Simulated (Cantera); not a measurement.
What does this Cantera script print?

```python
import numpy as np
import cantera as ct

gas_names = [...]  # 62 gases of nasa_gas.yaml made of F, H, N, O, S
cond_names = """
    H2O(s) H2O(L) H2SO4(L) S(cr1) S(cr2) S(L)
""".split()


# ... load() reads the species with a 1 bar reference pressure and builds the phases ...
atoms = {
    'SF6': {'S': 1, 'F': 6},
    'H2O': {'H': 2, 'O': 1},
    'N2': {'N': 2},
}
top_T = {}  # K; cautious upper limits of use, not melting points


# ... equilibrate(T, P, feed) seeds the gas with the atoms and calls Mixture.equilibrate('TP', solver="vcs", rtol=1e-11, max_steps=5000) ...
results = []
feed = {'SF6': 1, 'H2O': 0.28, 'N2': 3.1}  # mol
T = 1048  # K
for P in [10, 65, 420, 2700, 17000, 110000, 720000, 4700000, 30000000]:
    mix = equilibrate(T, P, feed)
    results.append((T, P, feed, dict(zip(mix.species_names, mix.species_moles))))
    x = sorted(zip(gas.X, gas.species_names), reverse=True)
    print(f"T = {T:g} K  P = {P:g} Pa  gas = {mix.phase_moles(0):.4g} mol")
    print("   x: " + "  ".join(f"{s} {v:.3e}" for v, s in x if v > 0.0001))
    print("   condensed (mol): " + ("  ".join(f"{mix.phase(i).name} {mix.phase_moles(i):.4g}"
          for i in range(1, mix.n_phases) if mix.phase_moles(i) > 1e-12) or "none"))
```

Result:

```
T = 1048 K  P = 10 Pa  gas = 4.718 mol
   x: N2 6.571e-01  SF6 1.766e-01  HF 1.187e-01  SO2F2 2.912e-02  F 1.215e-02  SF4 5.288e-03  SOF2 9.415e-04
   condensed (mol): none
T = 1048 K  P = 65 Pa  gas = 4.676 mol
   x: N2 6.629e-01  SF6 1.822e-01  HF 1.197e-01  SO2F2 2.965e-02  F 3.384e-03  SF4 1.664e-03  SOF2 2.943e-04  O2 1.339e-04
   condensed (mol): none
T = 1048 K  P = 420 Pa  gas = 4.665 mol
   x: N2 6.646e-01  SF6 1.838e-01  HF 1.201e-01  SO2F2 2.981e-02  F 8.607e-04  SF4 6.215e-04  O2 1.506e-04  SOF2 1.097e-04
   condensed (mol): none
T = 1048 K  P = 2700 Pa  gas = 4.661 mol
   x: N2 6.650e-01  SF6 1.843e-01  HF 1.201e-01  SO2F2 2.989e-02  SF4 2.809e-04  F 1.994e-04  O2 1.153e-04
   condensed (mol): none
T = 1048 K  P = 17000 Pa  gas = 4.661 mol
   x: N2 6.652e-01  SF6 1.844e-01  HF 1.202e-01  SO2F2 2.995e-02  SF4 1.417e-04
   condensed (mol): none
T = 1048 K  P = 110000 Pa  gas = 4.66 mol
   x: N2 6.652e-01  SF6 1.845e-01  HF 1.202e-01  SO2F2 2.999e-02
   condensed (mol): none
T = 1048 K  P = 720000 Pa  gas = 4.66 mol
   x: N2 6.652e-01  SF6 1.845e-01  HF 1.202e-01  SO2F2 3.002e-02
   condensed (mol): none
T = 1048 K  P = 4.7e+06 Pa  gas = 4.66 mol
   x: N2 6.652e-01  SF6 1.845e-01  HF 1.201e-01  SO2F2 3.003e-02
   condensed (mol): none
T = 1048 K  P = 3e+07 Pa  gas = 4.659 mol
   x: N2 6.653e-01  SF6 1.846e-01  HF 1.199e-01  SO2F2 3.004e-02  H2F2 1.448e-04
   condensed (mol): none
```

These are equilibrium values from Cantera (NASA tables, ideal gas, pure condensed phases), not measurements of a reactor. The ideal-gas law is rough above about 30 bar. The tables' values for SOF2 are old estimates; treat these amounts as uncertain.
